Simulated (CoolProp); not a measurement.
The fluid at 298.15 K and 20.4 MPa is throttled through a valve to 11.7 MPa with no heat exchange. The same conditions are run with several fluids, on thermodynamics alone (safety and materials aside).

Model: reference Helmholtz-energy equation of state of each fluid (R13: Platzer 1990; dimethyl ether: Wu 2011; CHF3 (R23): Penoncello 2003; R227EA: Lemmon 2016; R124: de Vries 1995), in CoolProp. The equations of Platzer and Polt are older, rougher fits.

```json
[
 {"fluid": "R13", "temperature change (K)": "-0.8", "final density (kg/m³)": "1130"},
 {"fluid": "dimethyl ether", "temperature change (K)": "+2.3", "final density (kg/m³)": "678"},
 {"fluid": "CHF3 (R23)", "temperature change (K)": "-2.6", "final density (kg/m³)": "1020"},
 {"fluid": "R227EA", "temperature change (K)": "+2.0", "final density (kg/m³)": "1450"},
 {"fluid": "R124", "temperature change (K)": "+2.5", "final density (kg/m³)": "1400"}
]
```
